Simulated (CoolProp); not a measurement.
A simple Rankine cycle with isopentane: condensing at 330.15 K, boiler at 1.12 MPa, turbine inlet 409.7 K, turbine efficiency 0.65, pump efficiency 0.6, no recuperator. Each further row changes one setting.

The numbers come from the reference Helmholtz-energy equation of state, Lemmon 2006 in CoolProp. It is a short technical equation, of lower accuracy than the large ones.

```
case                             thermal efficiency (%)  net work (kJ/kg)  heat in (kJ/kg)  turbine exit temperature (K)  volume ratio over the turbine
-------------------------------  ----------------------  ----------------  ---------------  ----------------------------  -----------------------------
as stated                                           ___              36.1              453                         379.6                            ___
turbine inlet 429.7 K                               7.8               ___              502                         401.1                            ___
condensing temperature 322.15 K                     8.9               ___              473                         375.9                           6.17
boiler pressure 0.784 MPa                           6.3              29.3              465                         388.6                            ___
turbine efficiency 0.55                             6.7              30.2              453                         382.4                           4.94
```

Question: Complete the blanks.

Answer: 
- as stated, thermal efficiency (%): 8.0
- as stated, volume ratio over the turbine: 4.90
- turbine inlet 429.7 K, net work (kJ/kg): 39.1
- turbine inlet 429.7 K, volume ratio over the turbine: 4.77
- condensing temperature 322.15 K, net work (kJ/kg): 42.0
- boiler pressure 0.784 MPa, volume ratio over the turbine: 3.25
